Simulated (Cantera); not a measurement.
# Formation from one mole of O2

Cantera with NASA thermochemical tables; ideal gases at 1 bar, condensed phases pure. Values are per mole of reaction as written; species without (g) are pure solids or liquids, kept so even where they would boil at 1 bar.

1.333 Fe + O2(g) ⇌ 0.6667 Fe2O3

```json
[
 {"T (K)": "825", "ΔH° (kJ)": "-540.8", "ΔS° (J/K)": "-166.6", "ΔG° (kJ)": "-403.3", "log10 K": "25.54", "condensed phases": "Fe(α), Fe2O3(s)"},
 {"T (K)": "1025", "ΔH° (kJ)": "-538.7", "ΔS° (J/K)": "-164.2", "ΔG° (kJ)": "-370.4", "log10 K": "18.88", "condensed phases": "Fe(α), Fe2O3(s)"},
 {"T (K)": "1225", "ΔH° (kJ)": "-540.3", "ΔS° (J/K)": "-165.7", "ΔG° (kJ)": "-337.3", "log10 K": "14.38", "condensed phases": "Fe(γ), Fe2O3(s)"},
 {"T (K)": "1425", "ΔH° (kJ)": "-537.8", "ΔS° (J/K)": "-163.8", "ΔG° (kJ)": "-304.4", "log10 K": "11.16", "condensed phases": "Fe(γ), Fe2O3(s)"},
 {"T (K)": "1625", "ΔH° (kJ)": "-535.9", "ΔS° (J/K)": "-162.6", "ΔG° (kJ)": "-271.7", "log10 K": "8.73", "condensed phases": "Fe(γ), Fe2O3(s)"}
]
```

1.5 Fe + O2(g) ⇌ 0.5 Fe3O4

```
T (K)  ΔH° (kJ)  ΔS° (J/K)  ΔG° (kJ)  log10 K  condensed phases
-----  --------  ---------  --------  -------  ----------------
825      -547.3     -151.4    -422.4    26.75   Fe(α), Fe3O4(s)
1025     -546.3     -150.0    -392.5    20.00   Fe(α), Fe3O4(s)
1225     -549.0     -152.6    -362.1    15.44   Fe(γ), Fe3O4(s)
1425     -546.6     -150.8    -331.7    12.16   Fe(γ), Fe3O4(s)
1625     -544.8     -149.6    -301.7     9.70   Fe(γ), Fe3O4(s)
```

1.333 Al + O2(g) ⇌ 0.6667 Al2O3

```json
[
 {"T (K)": "825", "ΔH° (kJ)": "-1115.6", "ΔS° (J/K)": "-207.2", "ΔG° (kJ)": "-944.7", "log10 K": "59.81", "condensed phases": "Al(s), Al2O3(s)"},
 {"T (K)": "1025", "ΔH° (kJ)": "-1129.0", "ΔS° (J/K)": "-221.5", "ΔG° (kJ)": "-902.0", "log10 K": "45.97", "condensed phases": "Al(l), Al2O3(s)"},
 {"T (K)": "1225", "ΔH° (kJ)": "-1127.6", "ΔS° (J/K)": "-220.2", "ΔG° (kJ)": "-857.8", "log10 K": "36.58", "condensed phases": "Al(l), Al2O3(s)"},
 {"T (K)": "1425", "ΔH° (kJ)": "-1125.9", "ΔS° (J/K)": "-218.9", "ΔG° (kJ)": "-813.9", "log10 K": "29.83", "condensed phases": "Al(l), Al2O3(s)"},
 {"T (K)": "1625", "ΔH° (kJ)": "-1124.0", "ΔS° (J/K)": "-217.7", "ΔG° (kJ)": "-770.2", "log10 K": "24.76", "condensed phases": "Al(l), Al2O3(s)"}
]
```
